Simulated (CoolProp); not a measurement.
The fluid at 293.15 K and 5.2 MPa flows at 3 m/s in a round tube of 25 mm bore and 45 µm roughness, fully developed (64/Re and Nu = 3.66 if laminar; Colebrook and Gnielinski if turbulent). The same conditions are run with several fluids, on thermodynamics alone (safety and materials aside).

Values from CoolProp's reference Helmholtz-energy equation of state of each fluid (n-butane: Bücker 2006; n-decane: Lemmon 2006; R1234ze(E): Thol 2016; ethylbenzene: Zhou 2012; methanol: de Reuck 1993).

| fluid | Reynolds number | Darcy friction factor | pressure drop (Pa/m) | heat-transfer coefficient (W/(m² K)) | mass flow (kg/h) |
|---|---|---|---|---|---|
| n-butane | 248000 | 0.0236 | 2490 | 6150 | 3110 |
| n-decane | 56800 | 0.0257 | 3400 | 3130 | 3890 |
| R1234ze(E) | 412000 | 0.0233 | 5030 | 7160 | 6360 |
| ethylbenzene | 96600 | 0.0246 | 3860 | 4120 | 4620 |
| methanol | 98900 | 0.0246 | 3520 | 6110 | 4220 |

Transport values come from each fluid's own correlations; those of R1234ze(E), ethylbenzene are estimates that may be off by 10 % or more.
